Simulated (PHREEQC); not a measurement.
PHREEQC input (ion-association model, phreeqc.dat):

```
SOLUTION 1
  temp 20
  units mol/kgw
  pH 7 charge
  Cl 0.15649
  Zn 0.078
  B 0.22
END
```

Output (species under 1e-08 mol/kgw left out):

```
Initial solution 1.

-----------------------------Solution composition------------------------------

	Elements           Molality       Moles

	B                 2.200e-01   2.200e-01
	Cl                1.565e-01   1.565e-01
	Zn                7.800e-02   7.800e-02

----------------------------Description of solution----------------------------

                                       pH  =   3.409      Charge balance
                                       pe  =   4.000
    Specific Conductance (µS/cm,  20°C)  = 12152
                        Density (g/cm³)  =   1.01283
                               Volume (L)  =   1.01128
                        Activity of water  =   0.992
                 Ionic strength (mol/kgw)  =   2.196e-01
                       Mass of water (kg)  =   1.000e+00
                 Total alkalinity (eq/kg)  =  -4.900e-04
                       Temperature (°C)  =  20.00
                  Electrical balance (eq)  =   1.250e-10
 Percent error, 100*(Cat-|An|)/(Cat+|An|)  =   0.00
                               Iterations  =   7
                                  Total H  = 1.116729e+02
                                  Total O  = 5.616622e+01

----------------------------Distribution of species----------------------------

                                               Log       Log       Log    mole V
   Species          Molality    Activity  Molality  Activity     Gamma  cm³/mol

   H+              4.906e-04   3.902e-04    -3.309    -3.409    -0.099      0.00
   H2O             5.551e+01   9.924e-01     1.744    -0.003     0.000     18.05
B             2.200e-01
   H3BO3           2.200e-01   2.314e-01    -0.658    -0.636     0.022     38.83
   H2BO3-          4.177e-07   3.110e-07    -6.379    -6.507    -0.128     (0)
Cl            1.565e-01
   Cl-             1.487e-01   1.056e-01    -0.828    -0.976    -0.148     18.30
   ZnCl+           6.566e-03   4.683e-03    -2.183    -2.330    -0.147    -19.67
   ZnCl2           4.824e-04   5.074e-04    -3.317    -3.295     0.022    112.53
   ZnCl3-          8.180e-05   5.833e-05    -4.087    -4.234    -0.147     15.15
   ZnCl4-2         1.020e-05   2.966e-06    -4.992    -5.528    -0.536    146.67
   ZnOHCl          1.743e-07   1.834e-07    -6.759    -6.737     0.022     (0)
Zn            7.800e-02
   Zn+2            7.086e-02   2.061e-02    -1.150    -1.686    -0.536    -24.16
   ZnCl+           6.566e-03   4.683e-03    -2.183    -2.330    -0.147    -19.67
   ZnCl2           4.824e-04   5.074e-04    -3.317    -3.295     0.022    112.53
   ZnCl3-          8.180e-05   5.833e-05    -4.087    -4.234    -0.147     15.15
   ZnCl4-2         1.020e-05   2.966e-06    -4.992    -5.528    -0.536    146.67
   ZnOHCl          1.743e-07   1.834e-07    -6.759    -6.737     0.022     (0)
   ZnOH+           5.249e-08   3.908e-08    -7.280    -7.408    -0.128     (0)

------------------------------Saturation indices-------------------------------

  Phase               SI** log IAP   log K(293 K,   1 atm)

  H2(g)           -14.86    -17.95   -3.09  H2
  H2O(g)           -1.64     -0.00    1.63  H2O
  O2(g)           -55.28    -58.14   -2.85  O2
  Zn(OH)2(e)       -6.38      5.12   11.50  Zn(OH)2

**For a gas, SI = log10(fugacity). Fugacity = pressure * phi / 1 atm.
  For ideal gases, phi = 1.
```

Precipitation was switched off in this run. Rows of some solids may be left out of the saturation table. The pe isn't typed and stays at its default of 4, so the indices of metals, sulfur and redox gases mean little. The printed conductance leaves out ions that have no diffusion coefficient in the database.
